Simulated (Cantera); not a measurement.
# Premixed flame

A freely propagating, adiabatic, planar premixed flame of 3.97 % C2H6, 20.1 % O2, 75.9 % N2, equivalence ratio 0.69, unburnt at 375 K and 10.0 bar; multicomponent transport, grid criteria slope 0.08 and curve 0.16, no radiation.

Detailed kinetics in Cantera: GRI-Mech 3.0 (53 species, 325 reactions). Burning velocities carry a grid error of a few per cent, more on coarse grids.

```csv
z (mm),T (K),u (m/s),x C2H6,x O2,x CH2O,x CO,x NO2,x CO2
-0.304,376,0.150,0.0397,0.201,2.34e-7,1.77e-5,<1e-8,6.60e-6
-0.203,384,0.153,0.0397,0.201,2.00e-6,0.000115,<1e-8,5.70e-5
-0.152,409,0.164,0.0394,0.198,1.12e-5,0.000484,2.88e-8,0.000324
-0.101,534,0.215,0.0373,0.188,7.92e-5,0.00244,1.77e-7,0.00237
-0.0506,941,0.384,0.0254,0.151,0.000414,0.00986,6.95e-7,0.0133
-0.0253,1284,0.528,0.0111,0.117,0.000747,0.0171,6.37e-7,0.0261
0,1636,0.676,0.000391,0.0821,0.000295,0.0226,8.04e-8,0.0449
0.0253,1791,0.737,1.58e-7,0.0679,8.86e-6,0.0143,3.27e-8,0.0611
0.0506,1852,0.758,<1e-8,0.0638,1.86e-7,0.00740,3.80e-8,0.0693
0.101,1897,0.774,<1e-8,0.0613,<1e-8,0.00250,4.23e-8,0.0750
0.203,1918,0.782,<1e-8,0.0604,<1e-8,0.000567,3.22e-8,0.0772
0.405,1923,0.784,<1e-8,0.0603,<1e-8,0.000120,2.25e-8,0.0777
0.810,1924,0.784,<1e-8,0.0603,<1e-8,7.06e-5,2.26e-8,0.0778
```
x: mole fraction of selected species; z is measured from the peak of heat release.

The laminar burning velocity is 15.0 cm/s and the thermal thickness is 0.101 mm. The peak x(CH2O) is 0.000776 and the peak x(CO) is 0.0227. The grid points comes out as 144.
